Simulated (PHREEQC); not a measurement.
Dissolve 2.4 mmol/kgw SrCl2 and 2.4 mmol/kgw Na2SO4 at 25 °C. Closed to the air; pH follows from the charge balance.

The numbers come from PHREEQC with the ion-association model, phreeqc.dat.

Precipitation was switched off in this run.

Question: Order these S species by the share of S that they hold, largest first: SO4-2, NaSO4-, SrSO4.

Answer: SO4-2 (85 %), SrSO4 (14 %), NaSO4- (1.3 %)

The ionic strength is 0.0130 mol/kgw. The solution is supersaturated, for example in Celestite, so a real one may precipitate; this is no full list.
